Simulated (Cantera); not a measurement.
# Reactions in the system Cl-H-K-N

Standard-state values (1 bar) from the NASA 1993 polynomials, evaluated with Cantera. Values are per mole of reaction as written; species without (g) are pure solids or liquids, kept so even where they would boil at 1 bar.

N₂(g) + 4 H₂(g) + 2 KCl = 2 NH₄Cl + 2 K(g)

| T (K) | ΔH° (kJ) | ΔS° (J/K) | ΔG° (kJ) | log10 K |
|---|---|---|---|---|
| 300 | 422.2 | -369.0 | 532.9 | -92.79 |
| 373 | 420.6 | -374.0 | 560.1 | -78.43 |
| 423 | 420.3 | -374.7 | 578.8 | -71.47 |
| 473 | 427.8 | -358.2 | 597.3 | -65.96 |
| 523 | 426.1 | -361.7 | 615.3 | -61.45 |
| 573 | 424.9 | -363.9 | 633.4 | -57.74 |
| 623 | 424.1 | -365.2 | 651.6 | -54.64 |
| 673 | 423.8 | -365.7 | 669.9 | -51.99 |
| 723 | 424.0 | -365.5 | 688.2 | -49.72 |
| 773 | 424.5 | -364.7 | 706.5 | -47.74 |

K + HCl(g) = KCl(g) + H(g)

```tsv
T (K)	ΔH° (kJ)	ΔS° (J/K)	ΔG° (kJ)	log10 K	condensed phases
300	95.6	102.2	65.0	-11.31	K(s)
373	93.1	94.7	57.8	-8.09	K(l)
423	92.9	94.3	53.0	-6.55	K(l)
473	92.8	94.1	48.3	-5.34	K(l)
523	92.7	93.9	43.6	-4.36	K(l)
573	92.6	93.7	38.9	-3.55	K(l)
623	92.6	93.6	34.3	-2.87	K(l)
673	92.5	93.5	29.6	-2.30	K(l)
723	92.4	93.4	24.9	-1.80	K(l)
773	92.4	93.3	20.2	-1.37	K(l)
```
